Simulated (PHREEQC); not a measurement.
PHREEQC input (ion-association model, wateq4f.dat):

```
SOLUTION_SPECIES
  PO4-3 + 3H+ = H3PO4  # constants of phreeqc.dat
    -log_k 21.721
    -delta_h -10.1 kJ
SOLUTION 1
  temp 25
  units mmol/kgw
  pH 7 charge
  Cl 5.4
  N(-3) 3.8
  P 4.2
  Na 10
END
```

Output (species under 1e-10 mol/kgw left out):

```
Initial solution 1.

-----------------------------Solution composition------------------------------

	Elements           Molality       Moles

	Cl                5.400e-03   5.400e-03
	N(-3)             3.800e-03   3.800e-03
	Na                1.000e-02   1.000e-02
	P                 4.200e-03   4.200e-03

----------------------------Description of solution----------------------------

                                       pH  =   8.190      Charge balance
                                       pe  =   4.000
                        Activity of water  =   1.000
                 Ionic strength (mol/kgw)  =   1.736e-02
                       Mass of water (kg)  =   1.000e+00
                 Total alkalinity (eq/kg)  =   4.200e-03
                       Temperature (°C)  =  25.00
                  Electrical balance (eq)  =   4.222e-16
 Percent error, 100*(Cat-|An|)/(Cat+|An|)  =   0.00
                               Iterations  =   8
                                  Total H  = 1.110318e+02
                                  Total O  = 5.552302e+01

----------------------------Distribution of species----------------------------

                                               Log       Log       Log    mole V
   Species          Molality    Activity  Molality  Activity     Gamma  cm³/mol

   OH-             1.771e-06   1.548e-06    -5.752    -5.810    -0.058     (0)
   H+              7.224e-09   6.463e-09    -8.141    -8.190    -0.048      0.00
   H2O             5.551e+01   9.996e-01     1.744    -0.000     0.000     18.07
Cl            5.400e-03
   Cl-             5.400e-03   4.724e-03    -2.268    -2.326    -0.058     (0)
N(-3)         3.800e-03
   NH4+            3.527e-03   3.095e-03    -2.453    -2.509    -0.057     (0)
   NH3             2.729e-04   2.729e-04    -3.564    -3.564     0.000     (0)
Na            1.000e-02
   Na+             9.955e-03   8.751e-03    -2.002    -2.058    -0.056     (0)
   NaHPO4-         4.511e-05   3.979e-05    -4.346    -4.400    -0.054     (0)
P             4.200e-03
   HPO4-2          3.879e-03   2.332e-03    -2.411    -2.632    -0.221     (0)
   H2PO4-          2.752e-04   2.428e-04    -3.560    -3.615    -0.054     (0)
   NaHPO4-         4.511e-05   3.979e-05    -4.346    -4.400    -0.054     (0)
   PO4-3           5.112e-07   1.627e-07    -6.291    -6.789    -0.497     (0)
   H3PO4           2.301e-10   2.310e-10    -9.638    -9.636     0.002     (0)

------------------------------Saturation indices-------------------------------

  Phase               SI** log IAP   log K(298 K,   1 atm)

  H2(g)           -24.38    -27.53   -3.15  H2
  H2O(g)           -1.51     -0.00    1.51  H2O
  Halite           -5.97     -4.38    1.58  NaCl
  NH3(g)           -5.33     -3.56    1.77  NH3
  O2(g)           -34.43    -37.32   -2.89  O2

**For a gas, SI = log10(fugacity). Fugacity = pressure * phi / 1 atm.
  For ideal gases, phi = 1.
```

No solid was allowed to form. Species that the database lacks are ignored. H3PO4, which wateq4f.dat lacks, is added to it with the constant of phreeqc.dat. Rows of some solids may be left out of the saturation table. The pe isn't typed and stays at its default of 4, so the indices of metals, sulfur and redox gases mean little.
